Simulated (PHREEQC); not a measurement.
0.21 mol of Quartz (SiO2) reacts with 1 kg of water holding 2.3 mmol/kgw NaCl at 40 °C by the database's rate law, with 14 m² per mol, salt factor 4.4. O2 is buffered at 0.21 atm. CO2 is held at log p = -0.5 (atm). Precipitation was switched off in this run.

Base run: PHREEQC, ion-association model, phreeqc.dat. Each further column changes one thing. The table gives dissolved Si (mol/kgw).

| time (s) | base | surface area ten times larger | temperature from 40 to 55 °C |
|---|---|---|---|
| 312500 | 4.67e-7 | 4.61e-6 | 2.26e-6 |
| 937500 | 1.40e-6 | 1.35e-5 | 6.72e-6 |
| 1560000 | 2.32e-6 | 2.18e-5 | 1.11e-5 |
| 2190000 | 3.24e-6 | 2.98e-5 | 1.54e-5 |
| 3120000 | 4.61e-6 | 4.08e-5 | 2.17e-5 |
| 3750000 | 5.51e-6 | 4.77e-5 | 2.59e-5 |
| 4380000 | 6.42e-6 | 5.43e-5 | 2.99e-5 |
| 5000000 | 7.31e-6 | 6.05e-5 | 3.39e-5 |

Constants without temperature data keep their 25 °C values here.
